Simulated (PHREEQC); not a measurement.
PHREEQC input (ion-association model, wateq4f.dat):

```
SOLUTION_MASTER_SPECIES
  Tma  Tma+  0  Tma  74.145  # tetramethylammonium, taken as a free cation
SOLUTION_SPECIES
  Tma+ = Tma+
    -log_k 0
    -gamma 4.0 0
SOLUTION 1
  temp 25
  units mol/kgw
  pH 7 charge
  N(-3) 0.0012
  Cl 4.8e-05
  Tma 4.8e-05
END
```

Output (species under 1e-10 mol/kgw left out):

```
Initial solution 1.

-----------------------------Solution composition------------------------------

	Elements           Molality       Moles

	Cl                4.800e-05   4.800e-05
	N(-3)             1.200e-03   1.200e-03
	Tma               4.800e-05   4.800e-05

----------------------------Description of solution----------------------------

                                       pH  =  10.135      Charge balance
                                       pe  =   4.000
                        Activity of water  =   1.000
                 Ionic strength (mol/kgw)  =   1.867e-04
                       Mass of water (kg)  =   1.000e+00
                 Total alkalinity (eq/kg)  =   1.200e-03
                       Temperature (°C)  =  25.00
                  Electrical balance (eq)  =  -2.453e-18
 Percent error, 100*(Cat-|An|)/(Cat+|An|)  =  -0.00
                               Iterations  =   7
                                  Total H  = 1.110163e+02
                                  Total O  = 5.550636e+01

----------------------------Distribution of species----------------------------

                                               Log       Log       Log    mole V
   Species          Molality    Activity  Molality  Activity     Gamma  cm³/mol

   OH-             1.387e-04   1.365e-04    -3.858    -3.865    -0.007     (0)
   H2O             5.551e+01   1.000e+00     1.744    -0.000     0.000     18.07
Cl            4.800e-05
   Cl-             4.800e-05   4.725e-05    -4.319    -4.326    -0.007     (0)
N(-3)         1.200e-03
   NH3             1.061e-03   1.061e-03    -2.974    -2.974     0.000     (0)
   NH4+            1.387e-04   1.365e-04    -3.858    -3.865    -0.007     (0)
Tma           4.800e-05
   Tma+            4.800e-05   4.725e-05    -4.319    -4.326    -0.007     (0)

------------------------------Saturation indices-------------------------------

  Phase               SI** log IAP   log K(298 K,   1 atm)

  H2(g)           -28.27    -31.42   -3.15  H2
  H2O(g)           -1.51     -0.00    1.51  H2O
  NH3(g)           -4.74     -2.97    1.77  NH3
  O2(g)           -26.65    -29.54   -2.89  O2

**For a gas, SI = log10(fugacity). Fugacity = pressure * phi / 1 atm.
  For ideal gases, phi = 1.
```

No solid was allowed to form. (CH3)4N+ isn't in the database: it is added as a free cation with an ion size of 4 Å. Rows of some solids may be left out of the saturation table. The pe isn't typed and stays at its default of 4, so the indices of metals, sulfur and redox gases mean little.
